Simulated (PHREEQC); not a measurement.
Predominance of Fe at 25 °C: total Fe 0.0001 mol/kgw, in an inert sodium salt; pH is set by adding NaOH or an inert acid, and the ionic strength runs from 0.0014 to 0.58 mol/kgw over the map. No CO2 enters from the air. The second axis is log10 of total S(6) in mol/kgw; Fe is present as Fe(3), under 0.21 atm of O2. The run lets Hematite, Jarosite-Na precipitate or redissolve, and no other solid.  Each point names the form that holds most of the Fe.

All values are PHREEQC results (ion-association model, wateq4f.dat), not measurements.

```
log total S(6) | pH from 1 to 13 in steps of 1
  -0.9 | 3111111111111
 -1.23 | 3111111111111
 -1.57 | 3111111111111
  -1.9 | 3111111111111
 -2.23 | 2111111111111
 -2.57 | 2111111111111
  -2.9 | 2111111111111
 -3.23 | 2111111111111
 -3.57 | 2111111111111
  -3.9 | 2111111111111
 -4.23 | 2111111111111
 -4.57 | 2111111111111
  -4.9 | 2111111111111
```

Key: 1 = Hematite (solid), 2 = Fe+3, 3 = FeSO4+.

Phases and species missing from the database can't appear, and slow reactions may keep a real system off this map.
